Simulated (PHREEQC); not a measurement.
Spent oxide etchant: an equilibrium model

Make-up at 40 °C: 0.0108 mol/kgw HF, 0.0064 mol/kgw (NH4)2SiF6 and 0.024 mol/kgw HCl. Closed to the air; pH follows from the charge balance.

Model: ion-association model, wateq4f.dat, run in PHREEQC.

Task: Give the saturation index SI = log(IAP/K) of SiO2(a) (SiO2), Quartz (SiO2), Chalcedony (SiO2), before anything precipitates. Which could form?

Result: SiO2(a) -1.35; Quartz -0.17; Chalcedony -0.56. All of them are undersaturated. (pH 1.69.)

At this temperature some constants are extrapolated from 25 °C, and those without enthalpy data are left unchanged. SiF6-2 is the database's only silicon fluoride.
